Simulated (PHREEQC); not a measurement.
Part of a PHREEQC output (ion-association model, phreeqc.dat) (species under 1e-09 mol/kgw left out):

```
Initial solution 1.

-----------------------------Solution composition------------------------------

	Elements           Molality       Moles

	Cl                1.800e-01   1.800e-01
	Cu(2)             9.900e-02   9.900e-02
	N(5)              1.980e-01   1.980e-01
	Na                1.800e-01   1.800e-01
	S(6)              1.500e-04   1.500e-04

----------------------------Description of solution----------------------------

                                       pH  =   3.633      Charge balance
                                       pe  =   4.000
    Specific Conductance (µS/cm,  20°C)  = 27818
                        Density (g/cm³)  =   1.02053
                               Volume (L)  =   1.00840
                        Activity of water  =   0.989
                 Ionic strength (mol/kgw)  =   4.596e-01
                       Mass of water (kg)  =   1.000e+00
                 Total alkalinity (eq/kg)  =  -3.000e-04
                       Temperature (°C)  =  20.00
                  Electrical balance (eq)  =  -8.939e-15
 Percent error, 100*(Cat-|An|)/(Cat+|An|)  =  -0.00
                               Iterations  =   9
                                  Total H  = 1.110127e+02
                                  Total O  = 5.610082e+01

----------------------------Distribution of species----------------------------

                                               Log       Log       Log    mole V
   Species          Molality    Activity  Molality  Activity     Gamma  cm³/mol

   H+              3.029e-04   2.328e-04    -3.519    -3.633    -0.114      0.00
   H2O             5.551e+01   9.890e-01     1.744    -0.005     0.000     18.05
Cl            1.800e-01
   Cl-             1.711e-01   1.125e-01    -0.767    -0.949    -0.182     18.48
   CuCl+           8.363e-03   5.505e-03    -2.078    -2.259    -0.182      2.90
   CuCl2           2.832e-04   3.148e-04    -3.548    -3.502     0.046     24.79
   CuCl3-          1.745e-07   1.149e-07    -6.758    -6.940    -0.182     (0)
Cu(2)         9.900e-02
   Cu+2            9.029e-02   2.332e-02    -1.044    -1.632    -0.588    -25.48
   CuCl+           8.363e-03   5.505e-03    -2.078    -2.259    -0.182      2.90
   CuCl2           2.832e-04   3.148e-04    -3.548    -3.502     0.046     24.79
   CuSO4           6.381e-05   7.093e-05    -4.195    -4.149     0.046     12.42
   CuOH+           1.505e-06   9.908e-07    -5.822    -6.004    -0.182     (0)
   Cu2(OH)2+2      8.957e-07   2.593e-07    -6.048    -6.586    -0.538     (0)
   CuCl3-          1.745e-07   1.149e-07    -6.758    -6.940    -0.182     (0)
   Cu(OH)2         7.911e-09   8.794e-09    -8.102    -8.056     0.046     (0)
N(5)          1.980e-01
   NO3-            1.980e-01   1.233e-01    -0.703    -0.909    -0.206     29.63
Na            1.800e-01
   Na+             1.800e-01   1.297e-01    -0.745    -0.887    -0.142     -0.91
   NaSO4-          1.391e-05   9.714e-06    -4.857    -5.013    -0.156     19.82
S(6)          1.500e-04
   SO4-2           7.186e-05   1.543e-05    -4.144    -4.812    -0.668     16.13
   CuSO4           6.381e-05   7.093e-05    -4.195    -4.149     0.046     12.42
   NaSO4-          1.391e-05   9.714e-06    -4.857    -5.013    -0.156     19.82
   HSO4-           4.278e-07   3.138e-07    -6.369    -6.503    -0.135     40.46

------------------------------Saturation indices-------------------------------

  Phase               SI** log IAP   log K(293 K,   1 atm)

  H2(g)           -15.31    -18.39   -3.09  H2
  H2O(g)           -1.64     -0.00    1.63  H2O
  Halite           -3.40     -1.84    1.57  NaCl
  O2(g)           -54.39    -57.24   -2.85  O2

**For a gas, SI = log10(fugacity). Fugacity = pressure * phi / 1 atm.
  For ideal gases, phi = 1.
```

Q: What share of the Cu does its main species hold, and what mean charge does dissolved Cu carry?

A: Cu+2 holds 91 % of the Cu; over all its species the charge per Cu is 1.91.

This is a speciation only: nothing precipitates in the calculation. Rows of some solids may be left out of the saturation table. The pe isn't typed and stays at its default of 4, so the indices of metals, sulfur and redox gases mean little.
